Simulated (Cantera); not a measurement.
An adiabatic, constant-pressure homogeneous reactor starts with 1.03 % C2H4, 17.7 % O2, 81.3 % N2, at 1048 K and 5.00 bar.

Computed with Cantera and GRI-Mech 3.0 (53 species, 325 reactions). GRI-Mech 3.0 was tuned for natural gas; its chemistry of ethylene as a main component is partial and can be far from experiment.

One state of this run: T (K) = 1440; x C2H4 = <1e-12; x O2 = 0.146; x HO2 = 6.40e-8; x OH = 1.26e-5; x NO = 2.12e-7. x: mole fraction; the columns are a selection and need not sum to one.

Question: Which value of t (s) does it belong to?
A) 8.29e-6
B) 0.175
C) 0.00245
D) 0.0102

Answer: B, 0.175
